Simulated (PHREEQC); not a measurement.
PHREEQC input (ion-association model, wateq4f.dat):

```
SOLUTION 1
  temp 25
  units mol/kgw
  pH 7 charge
  F 0.1276
  N(-3) 0.0096
  Si 0.017
  B 0.0016
END
```

Output (species under 1e-10 mol/kgw left out):

```
Initial solution 1.

-----------------------------Solution composition------------------------------

	Elements           Molality       Moles

	B                 1.600e-03   1.600e-03
	F                 1.276e-01   1.276e-01
	N(-3)             9.600e-03   9.600e-03
	Si                1.700e-02   1.700e-02

----------------------------Description of solution----------------------------

                                       pH  =   1.644      Charge balance
                                       pe  =   4.000
                        Activity of water  =   0.999
                 Ionic strength (mol/kgw)  =   5.326e-02
                       Mass of water (kg)  =   1.000e+00
                 Total alkalinity (eq/kg)  =  -1.180e-01
                       Temperature (°C)  =  25.00
                  Electrical balance (eq)  =  -2.213e-11
 Percent error, 100*(Cat-|An|)/(Cat+|An|)  =  -0.00
                               Iterations  =  12
                                  Total H  = 1.110962e+02
                                  Total O  = 5.550628e+01

----------------------------Distribution of species----------------------------

                                               Log       Log       Log    mole V
   Species          Molality    Activity  Molality  Activity     Gamma  cm³/mol

   H+              2.666e-02   2.269e-02    -1.574    -1.644    -0.070      0.00
   H2O             5.551e+01   9.988e-01     1.744    -0.001     0.000     18.07
B             1.600e-03
   BF4-            1.556e-03   1.239e-03    -2.808    -2.907    -0.099     (0)
   BF3OH-          3.317e-05   2.641e-05    -4.479    -4.578    -0.099     (0)
   H3BO3           8.303e-06   8.405e-06    -5.081    -5.075     0.005     (0)
   BF2(OH)2-       2.627e-06   2.092e-06    -5.580    -5.679    -0.099     (0)
   BF(OH)3-        2.130e-09   1.696e-09    -8.672    -8.771    -0.099     (0)
F             1.276e-01
   HF              1.704e-02   1.725e-02    -1.769    -1.763     0.005     (0)
   SiF6-2          1.700e-02   7.745e-03    -1.770    -2.111    -0.341     (0)
   BF4-            1.556e-03   1.239e-03    -2.808    -2.907    -0.099     (0)
   H2F2            7.657e-04   7.751e-04    -3.116    -3.111     0.005     (0)
   F-              6.278e-04   5.068e-04    -3.202    -3.295    -0.093     (0)
   HF2-            4.154e-05   3.353e-05    -4.381    -4.475    -0.093     (0)
   BF3OH-          3.317e-05   2.641e-05    -4.479    -4.578    -0.099     (0)
   BF2(OH)2-       2.627e-06   2.092e-06    -5.580    -5.679    -0.099     (0)
   BF(OH)3-        2.130e-09   1.696e-09    -8.672    -8.771    -0.099     (0)
N(-3)         9.600e-03
   NH4+            9.600e-03   7.849e-03    -2.018    -2.105    -0.087     (0)
   NH3             1.971e-10   1.971e-10    -9.705    -9.705     0.000     (0)
Si            1.700e-02
   SiF6-2          1.700e-02   7.745e-03    -1.770    -2.111    -0.341     (0)
   H4SiO4          1.120e-06   1.134e-06    -5.951    -5.945     0.005     (0)

------------------------------Saturation indices-------------------------------

  Phase               SI** log IAP   log K(298 K,   1 atm)

  Chalcedony       -2.39     -5.94   -3.55  SiO2
  Cristobalite     -2.36     -5.94   -3.59  SiO2
  H2(g)           -11.29    -14.44   -3.15  H2
  H2O(g)           -1.51     -0.00    1.51  H2O
  NH3(g)          -11.48     -9.71    1.77  NH3
  O2(g)           -60.61    -63.50   -2.89  O2
  Quartz           -1.96     -5.94   -3.98  SiO2
  Silicagel        -2.93     -5.94   -3.02  SiO2
  SiO2(a)          -3.23     -5.94   -2.71  SiO2

**For a gas, SI = log10(fugacity). Fugacity = pressure * phi / 1 atm.
  For ideal gases, phi = 1.
```

Precipitation was switched off in this run. Complexes and solids missing from the database can't appear. SiF6-2 is the database's only silicon fluoride. Real BF4- forms and hydrolyses slowly; the run takes it at equilibrium. Rows of some solids may be left out of the saturation table. The pe isn't typed and stays at its default of 4, so the indices of metals, sulfur and redox gases mean little.
